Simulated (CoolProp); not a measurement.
A single-stage vapour-compression cycle with the fluid: evaporating at 325.15 K (dew point), condensing at 349.15 K (bubble point), superheat 8 K, subcooling 8 K, compressor efficiency 0.9, no pressure losses. The same conditions are run with several fluids, on thermodynamics alone (safety and materials aside).

Values from CoolProp's reference Helmholtz-energy equation of state of each fluid (R1234yf: Lemmon 2022; R11: Jacobsen 1992; R1224YDZ: Akasaka 2023; isohexane: Lemmon 2006; R1336mzz(E): Akasaka 2023; n-heptane: Span 2003).

Problem. Rank R1234yf, R11, R1224YDZ, isohexane, R1336mzz(E), n-heptane by cooling COP, highest first.

Solution. n-heptane (11.9), isohexane (11.8), R11 (11.7), R1224YDZ (11.5), R1336mzz(E) (11.3), R1234yf (10.2)

| fluid | pressure ratio | discharge temperature (K) | refrigerating effect (kJ/kg) | volumetric capacity (kJ/m³) |
|---|---|---|---|---|
| R1234yf | 1.70 | 357.3 | 105 | 7830 |
| R11 | 1.90 | 359.8 | 161 | 2130 |
| R1224YDZ | 1.90 | 353.1 | 138 | 2870 |
| isohexane | 2.11 | 349.2 | 305 | 763 |
| R1336mzz(E) | 1.89 | 352.3 | 115 | 3560 |
| n-heptane | 2.44 | 349.2 | 324 | 244 |

The compression ends wet for: isohexane; n-heptane.
